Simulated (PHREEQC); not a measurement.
0.97 g of hydrous ferric oxide (600 m²/g; 0.2 weak and 0.005 strong sites per Fe, Dzombak-Morel constants, diffuse double layer) in 1 kg of water with 0.05 mol/kgw of an inert sodium salt and 0.0024 mmol/kgw Ag2SO4 and 0.045 mmol/kgw NiCl2, at 25 °C; the pH is set by adding NaOH or the inert anion's acid. Oxygen is held at 0.21 atm. No CO2 enters from the air. No solid was allowed to form.

Base run: PHREEQC, ion-association model, wateq4f.dat. Each further column changes one thing. The table gives Ag sorbed (%).

```
pH      base  no electrostatic term (-no_edl)  background salt from 0.05 to 0.005 mol/kgw  oxide from 0.97 to 4.8 g/kgw  0.0095 mol/kgw CdCl2 added
-----  -----  -------------------------------  ------------------------------------------  ----------------------------  --------------------------
4        0.2                              0.0                                         0.4                           0.7                         0.0
4.67     1.4                              0.0                                         2.4                           6.5                         0.0
5.33     8.2                              0.2                                        10.9                          30.8                         0.0
6       26.8                              2.0                                        30.4                          69.4                         0.0
6.67    49.6                             18.4                                        51.8                          91.7                         0.1
7.33    77.3                             69.6                                        78.8                          98.1                         0.1
8.67    98.6                             98.3                                        98.7                          99.9                         0.2
9.33    99.7                             99.2                                        99.7                         100.0                         0.2
10      99.9                             99.3                                        99.9                         100.0                         0.3
10.67  100.0                             99.4                                       100.0                         100.0                         0.6
11.33  100.0                             99.5                                       100.0                         100.0                         1.5
12     100.0                             99.5                                       100.0                         100.0                         4.9
```

In at least one series the solution becomes supersaturated in solids that the run did not let form, among them Cerargyrite.
